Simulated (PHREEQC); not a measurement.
PHREEQC input (Pitzer model, pitzer.dat):

```
SOLUTION 1
  temp 25
  units mmol/kgw
  pH 7 charge
  K 3.9
  B 0.252
END
```

Output (species under 1e-10 mol/kgw left out):

```
Initial solution 1.

-----------------------------Solution composition------------------------------

	Elements           Molality       Moles

	B                 2.520e-04   2.520e-04
	K                 3.900e-03   3.900e-03

----------------------------Description of solution----------------------------

                                       pH  =  11.528      Charge balance
                                       pe  =   4.000
    Specific Conductance (µS/cm,  25°C)  = 963
                        Density (g/cm³)  =   0.99726
                               Volume (L)  =   1.00299
                        Activity of water  =   1.000
                 Ionic strength (mol/kgw)  =   3.900e-03
                       Mass of water (kg)  =   1.000e+00
                 Total alkalinity (eq/kg)  =   3.900e-03
                       Temperature (°C)  =  25.00
                  Electrical balance (eq)  =   7.410e-12
 Percent error, 100*(Cat-|An|)/(Cat+|An|)  =   0.00
                               Iterations  =  11
                         Gamma iterations  =   2
                      Osmotic coefficient  =   0.97880
                         Density of water  =   0.99704
                                  Total H  = 1.110171e+02
                                  Total O  = 5.551087e+01

----------------------------Distribution of species----------------------------

                                                    MacInnes  MacInnes
                                MacInnes       Log       Log       Log    mole V
   Species          Molality    Activity  Molality  Activity     Gamma  cm³/mol

   OH-             3.649e-03   3.415e-03    -2.438    -2.467    -0.029     -4.08
   H2O             5.551e+01   9.999e-01     1.744    -0.000     0.000     18.07
B             2.520e-04
   B(OH)4-         2.508e-04   2.343e-04    -3.601    -3.630    -0.030     (0)
   B(OH)3          1.205e-06   1.204e-06    -5.919    -5.920    -0.000     39.23
K             3.900e-03
   K+              3.900e-03   3.647e-03    -2.409    -2.438    -0.029      9.04

------------------------------Saturation indices-------------------------------

  Phase               SI** log IAP   log K(298 K,   1 atm)

  Boric_acid,s     -5.89     -5.92   -0.03  B(OH)3
  H2O(g)           -1.50     -0.00    1.50  H2O
  K2B4O7:4H2O     -19.40     -5.50   13.91  K2B4O7:4H2O
  KB5O8:4H2O      -25.18    -20.51    4.67  KB5O8:4H2O

**For a gas, SI = log10(fugacity). Fugacity = pressure * phi / 1 atm.
  For ideal gases, phi = 1.
```

Precipitation was switched off in this run. Species that the database lacks are ignored. Rows of some solids may be left out of the saturation table. The pe isn't typed and stays at its default of 4, so the indices of metals, sulfur and redox gases mean little. The printed conductance leaves out ions that have no diffusion coefficient in the database.
